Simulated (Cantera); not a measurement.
A freely propagating, adiabatic, planar premixed flame of C2H6 : O2 : N2 = 1 : 2.69 : 12.9 (molar parts), unburnt at 723 K and 0.266 atm; mixture-averaged transport, grid criteria slope 0.08 and curve 0.16, no radiation.

Model: GRI-Mech 3.0 (53 species, 325 reactions), integrated in Cantera. Burning velocities carry a grid error of a few per cent, more on coarse grids.

### Question
How do the results move with these cheaper or finer settings: unity-Lewis-number transport; multicomponent transport; multicomponent+Soret transport; grid criteria slope 0.5, curve 1; grid criteria slope 0.25, curve 0.5; grid criteria slope 0.03, curve 0.06?

### Answer
```json
[
 {"setting": "as above", "laminar burning velocity": "158 cm/s", "thermal thickness": "1.11 mm", "peak x(C2H)": "5.74e-6", "peak x(CH2O)": "0.00213", "grid points": "158"},
 {"setting": "unity-Lewis-number transport", "laminar burning velocity": "101 cm/s", "thermal thickness": "1.44 mm", "peak x(C2H)": "3.81e-6", "peak x(CH2O)": "0.00155", "grid points": "140"},
 {"setting": "multicomponent transport", "laminar burning velocity": "158 cm/s", "thermal thickness": "1.12 mm", "peak x(C2H)": "5.73e-6", "peak x(CH2O)": "0.00215", "grid points": "158"},
 {"setting": "multicomponent+Soret transport", "laminar burning velocity": "157 cm/s", "thermal thickness": "1.12 mm", "peak x(C2H)": "5.69e-6", "peak x(CH2O)": "0.00220", "grid points": "158"},
 {"setting": "grid criteria slope 0.5, curve 1", "laminar burning velocity": "167 cm/s", "thermal thickness": "1.28 mm", "peak x(C2H)": "5.19e-6", "peak x(CH2O)": "0.00220", "grid points": "47"},
 {"setting": "grid criteria slope 0.25, curve 0.5", "laminar burning velocity": "166 cm/s", "thermal thickness": "1.15 mm", "peak x(C2H)": "5.85e-6", "peak x(CH2O)": "0.00213", "grid points": "74"},
 {"setting": "grid criteria slope 0.03, curve 0.06", "laminar burning velocity": "157 cm/s", "thermal thickness": "1.10 mm", "peak x(C2H)": "5.71e-6", "peak x(CH2O)": "0.00213", "grid points": "374"}
]
```
The base run took roughly 18 core-seconds.
Unity Lewis numbers drop preferential diffusion, which matters most where H2 and H carry the flame; Soret adds thermal diffusion.
